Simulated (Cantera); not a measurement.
An adiabatic, constant-volume homogeneous reactor starts with C2H4 : O2 : N2 = 1 : 1.43 : 5.37 (molar parts), at 950 K and 750 Torr. Integrator tolerance rtol = 1e-08.

Model: GRI-Mech 3.0 (53 species, 325 reactions), integrated in Cantera. GRI-Mech 3.0 was tuned for natural gas; its chemistry of ethylene as a main component is partial and can be far from experiment. Below about 1000 K GRI-Mech 3.0 lacks low-temperature oxidation paths.

```tsv
quantity	before	after
time of steepest temperature rise	1.10 s	1.05 s
temperature at 10.0 s	2701 K	2856 K
equilibrium temperature	2701 K	2856 K
x(C2H4) at 10.0 s	<1e-12 (gas-phase equilibrium <1e-12)	<1e-12 (gas-phase equilibrium <1e-12)
x(O2) at 10.0 s	1.93e-5 (gas-phase equilibrium 1.93e-5)	0.0223 (gas-phase equilibrium 0.0223)
x(H2O2) at 10.0 s	6.27e-9 (gas-phase equilibrium 6.27e-9)	3.73e-7 (gas-phase equilibrium 3.73e-7)
x(C2H) at 10.0 s	<1e-12 (gas-phase equilibrium <1e-12)	<1e-12 (gas-phase equilibrium <1e-12)
x(HCO) at 10.0 s	8.19e-7 (gas-phase equilibrium 8.19e-7)	8.46e-8 (gas-phase equilibrium 8.46e-8)
x(CH4) at 10.0 s	1.12e-10 (gas-phase equilibrium 1.24e-10)	<1e-12 (gas-phase equilibrium <1e-12)
x(CO) at 10.0 s	0.196 (gas-phase equilibrium 0.196)	0.0521 (gas-phase equilibrium 0.0521)
```

Q: Name the change that produced these shifts.
A) initial temperature 950 to 1225 K
B) initial temperature 950 to 1625 K
C) O2 1.43 to 0.79 parts
D) C2H4 1 to 0.47 parts

A: D, C2H4 1 to 0.47 parts
